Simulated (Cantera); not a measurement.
A perfectly stirred reactor is fed with C2H4 : O2 : N2 = 1 : 6.25 : 23.5 (molar parts), at 10.0 bar; it is adiabatic with a 425 K inlet, and is followed from long to short residence time, starting on the burning branch (τ in s: 0.073, 0.031, 0.014, 0.0059, 0.0025, 0.0011, 0.00047, 0.0002, 8.8e-05).

Cantera simulation using GRI-Mech 3.0 (53 species, 325 reactions); the numbers are that mechanism's predictions, not measurements. GRI-Mech 3.0 was tuned for natural gas; its chemistry of ethylene as a main component is partial and can be far from experiment.

What does this change do: 1.5 parts H2 added?


```json
[
 {"quantity": "blow-out, bracketed by the residence times tried", "before": "burning at 0.470 ms, out at 0.200 ms", "after": "burning at 88.0 µs, the shortest tried"},
 {"quantity": "x(C2H4) at τ = 73.0 ms", "before": "5.71e-6", "after": "1.27e-6"},
 {"quantity": "x(O2) at τ = 73.0 ms", "before": "0.106", "after": "0.0792"},
 {"quantity": "x(OH) at τ = 73.0 ms", "before": "0.000197", "after": "0.000684"},
 {"quantity": "x(C2H6) at τ = 73.0 ms", "before": "8.31e-12", "after": "<1e-12"},
 {"quantity": "x(C2H) at τ = 73.0 ms", "before": "2.45e-10", "after": "8.51e-10"},
 {"quantity": "x(C2H4) at τ = 2.50 ms", "before": "5.51e-5", "after": "1.75e-5"},
 {"quantity": "x(O2) at τ = 2.50 ms", "before": "0.107", "after": "0.0795"},
 {"quantity": "x(OH) at τ = 2.50 ms", "before": "0.000461", "after": "0.00128"},
 {"quantity": "x(C2H6) at τ = 2.50 ms", "before": "1.71e-9", "after": "5.07e-11"},
 {"quantity": "x(C2H) at τ = 2.50 ms", "before": "2.11e-9", "after": "1.23e-8"}
]
```
